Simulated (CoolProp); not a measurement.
R1234yf at 298.15 K and 0.0565 MPa is throttled through a valve to 0.0267 MPa with no heat exchange. Each further row changes one setting.

Model: reference Helmholtz-energy equation of state, Lemmon 2022, in CoolProp.

```
case                         temperature change (K)  final density (kg/m³)
---------------------------  ----------------------  ---------------------
as stated                                         …                   1.24
outlet pressure 0.00801 MPa                    -0.9                  0.370
outlet pressure 0.0347 MPa                        …                      …
```

### Question
What belongs in the gaps?

### Answer

- as stated, temperature change (K): -0.5
- outlet pressure 0.0347 MPa, temperature change (K): -0.4
- outlet pressure 0.0347 MPa, final density (kg/m³): 1.61
